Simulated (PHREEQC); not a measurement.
PHREEQC input (ion-association model, wateq4f.dat):

```
SOLUTION_MASTER_SPECIES
  Tma  Tma+  0  Tma  74.145  # tetramethylammonium, taken as a free cation
SOLUTION_SPECIES
  Tma+ = Tma+
    -log_k 0
    -gamma 4.0 0
SOLUTION 1
  temp 25
  units mol/kgw
  pH 7 charge
  F 0.296384
  Tma 0.26
  Si 6.4e-05
END
```

Output (species under 1e-08 mol/kgw left out):

```
Initial solution 1.

-----------------------------Solution composition------------------------------

	Elements           Molality       Moles

	F                 2.964e-01   2.964e-01
	Si                6.400e-05   6.400e-05
	Tma               2.600e-01   2.600e-01

----------------------------Description of solution----------------------------

                                       pH  =   4.134      Charge balance
                                       pe  =   4.000
                        Activity of water  =   0.991
                 Ionic strength (mol/kgw)  =   2.602e-01
                       Mass of water (kg)  =   1.000e+00
                 Total alkalinity (eq/kg)  =  -3.638e-02
                       Temperature (°C)  =  25.00
                  Electrical balance (eq)  =  -5.551e-17
 Percent error, 100*(Cat-|An|)/(Cat+|An|)  =  -0.00
                               Iterations  =  18
                                  Total H  = 1.110486e+02
                                  Total O  = 5.550622e+01

----------------------------Distribution of species----------------------------

                                               Log       Log       Log    mole V
   Species          Molality    Activity  Molality  Activity     Gamma  cm³/mol

   H+              9.331e-05   7.349e-05    -4.030    -4.134    -0.104      0.00
   H2O             5.551e+01   9.909e-01     1.744    -0.004     0.000     18.07
F             2.964e-01
   F-              2.429e-01   1.665e-01    -0.615    -0.779    -0.164     (0)
   HF              1.728e-02   1.835e-02    -1.762    -1.736     0.026     (0)
   HF2-            1.710e-02   1.172e-02    -1.767    -1.931    -0.164     (0)
   H2F2            8.264e-04   8.774e-04    -3.083    -3.057     0.026     (0)
   SiF6-2          6.400e-05   1.738e-05    -4.194    -4.760    -0.566     (0)
Si            6.400e-05
   SiF6-2          6.400e-05   1.738e-05    -4.194    -4.760    -0.566     (0)
Tma           2.600e-01
   Tma+            2.600e-01   1.816e-01    -0.585    -0.741    -0.156     (0)

------------------------------Saturation indices-------------------------------

  Phase               SI** log IAP   log K(298 K,   1 atm)

  Chalcedony      -10.19    -13.74   -3.55  SiO2
  Cristobalite    -10.15    -13.74   -3.59  SiO2
  H2(g)           -16.27    -19.42   -3.15  H2
  H2O(g)           -1.51     -0.00    1.51  H2O
  O2(g)           -50.66    -53.55   -2.89  O2
  Quartz           -9.76    -13.74   -3.98  SiO2
  Silicagel       -10.72    -13.74   -3.02  SiO2
  SiO2(a)         -11.03    -13.74   -2.71  SiO2

**For a gas, SI = log10(fugacity). Fugacity = pressure * phi / 1 atm.
  For ideal gases, phi = 1.
```

This is a speciation only: nothing precipitates in the calculation. (CH3)4N+ isn't in the database: it is added as a free cation with an ion size of 4 Å. SiF6-2 is the database's only silicon fluoride. Rows of some solids may be left out of the saturation table. The pe isn't typed and stays at its default of 4, so the indices of metals, sulfur and redox gases mean little.
